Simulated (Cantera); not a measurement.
Dilute partial oxidation

An isothermal, constant-pressure homogeneous reactor starts with C2H6 : O2 : N2 = 0.0024 : 0.0021 : 1 (molar parts), at 1500 K and 1.00 atm.

Computed with Cantera and GRI-Mech 3.0 (53 species, 325 reactions).

```
t (s)      x C2H6      x O2    x C2H2     x CO2   x CH2O     x CH2    x H2O2
--------  -------  --------  --------  --------  -------  --------  --------
1.00e-5   0.00237   0.00209  1.10e-11  1.12e-10  9.85e-9  7.39e-10    <1e-12
5.01e-5   0.00230   0.00209   2.18e-8   5.90e-8  4.05e-7   7.48e-8  4.26e-12
0.000251  0.00137   0.00200   4.25e-5   5.95e-6  1.56e-5   7.17e-7  3.96e-10
0.00126   1.47e-5   0.00110   0.00105   7.20e-5  7.18e-6   2.01e-6  5.25e-10
0.00632   2.61e-6  0.000198   0.00125  0.000156  5.69e-7   2.17e-7  5.36e-11
0.0317    5.63e-7   4.44e-5   0.00120  0.000175  7.90e-8   1.70e-8  8.10e-12
0.159     8.94e-8   6.70e-6   0.00119  0.000191  1.32e-8   1.53e-9    <1e-12
0.798     4.18e-8   8.92e-8   0.00118  0.000217  4.80e-9  4.78e-10    <1e-12
4.00      3.31e-8    <1e-12   0.00117  0.000279  4.19e-9  4.16e-10    <1e-12
```
x: mole fraction; the columns are a selection and need not sum to one.

Equilibrium at this temperature and pressure: C2H6 <1e-12, O2 <1e-12, C2H2 1.44e-6, CO2 2.37e-9, CH2O 1.26e-11, CH2 <1e-12, H2O2 <1e-12 (gas phase only).
